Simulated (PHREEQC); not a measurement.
## City or well water (model solution)

Synthetic water in mg/L, 65 °C, pH 7.03, pe 0.3:

| constituent | mg/L |
|---|---|
| Na | 64.5 |
| K | 31.7 |
| Ca | 106 |
| Mg | 20 |
| Cl | 160 |
| S(6) as SO4 | 228 |
| Alkalinity as HCO3 | 73.8 |
| Sr | 0.146 |
| Ba | 2.75 |
| Mn(2) | 2.52 |
| Zn | 8.18 |

Cl is adjusted to close the charge balance.
Valence states are taken as typed.

The numbers come from PHREEQC with the ion-association model, wateq4f.dat.

This is a speciation only: nothing precipitates in the calculation.

### Question
Estimate the ionic strength.

### Answer
ionic strength 0.0142 mol/kgw.

### Question
In which forms is Ba present?

### Answer
Ba+2 75 %, BaSO4 23 %, BaHCO3+ 1.7 % of the Ba.

Saturation is exceeded, for instance for Barite, Rhodochrosite; the values hold only as long as no solid forms. Constants without temperature data keep their 25 °C values here.
